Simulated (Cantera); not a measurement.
## Stirred combustor or abatement burner

A perfectly stirred reactor is fed with 5.25 % C₂H₆, 18.0 % O₂, 67.6 % N₂, 9.19 % H₂O, at 2.00 bar; it is adiabatic with a 475 K inlet, and is followed from long to short residence time, starting on the burning branch (τ in s: 0.028, 0.016, 0.009, 0.0051, 0.0029, 0.0017, 0.00095, 0.00054, 0.00031, 0.00018, 0.0001, 5.8e-05).

Computed with Cantera and GRI-Mech 3.0 (53 species, 325 reactions).

| τ (s) | T (K) | x C₂H₆ | x O₂ | x H₂O | x H₂O₂ | x CH₂CO | x C₂H₂ | x H₂ |
|---|---|---|---|---|---|---|---|---|
| 0.028 | 2205 | 5.00e-7 | 0.00423 | 0.232 | 1.06e-7 | 3.45e-7 | 3.59e-6 | 0.00616 |
| 0.016 | 2192 | 8.51e-7 | 0.00496 | 0.231 | 1.25e-7 | 5.75e-7 | 5.28e-6 | 0.00671 |
| 0.0090 | 2175 | 1.46e-6 | 0.00590 | 0.230 | 1.50e-7 | 9.52e-7 | 7.57e-6 | 0.00742 |
| 0.0051 | 2155 | 2.45e-6 | 0.00699 | 0.228 | 1.81e-7 | 1.53e-6 | 1.04e-5 | 0.00827 |
| 0.0029 | 2131 | 4.07e-6 | 0.00826 | 0.226 | 2.19e-7 | 2.40e-6 | 1.39e-5 | 0.00926 |
| 0.0017 | 2105 | 6.53e-6 | 0.00962 | 0.224 | 2.61e-7 | 3.63e-6 | 1.77e-5 | 0.0103 |
| 0.00095 | 2074 | 1.09e-5 | 0.0113 | 0.222 | 3.16e-7 | 5.63e-6 | 2.26e-5 | 0.0115 |
| 0.00054 | 2040 | 1.80e-5 | 0.0131 | 0.219 | 3.80e-7 | 8.61e-6 | 2.84e-5 | 0.0127 |
| 0.00031 | 2003 | 2.99e-5 | 0.0152 | 0.217 | 4.54e-7 | 1.31e-5 | 3.61e-5 | 0.0139 |
| 0.00018 | 1963 | 5.10e-5 | 0.0177 | 0.214 | 5.41e-7 | 2.04e-5 | 4.78e-5 | 0.0150 |
| 0.00010 | 1911 | 9.81e-5 | 0.0216 | 0.212 | 6.58e-7 | 3.55e-5 | 7.32e-5 | 0.0160 |
| 5.8e-5 | 1832 | 0.000241 | 0.0294 | 0.210 | 8.43e-7 | 8.07e-5 | 0.000163 | 0.0169 |
x: mole fraction; the columns are a selection and need not sum to one.
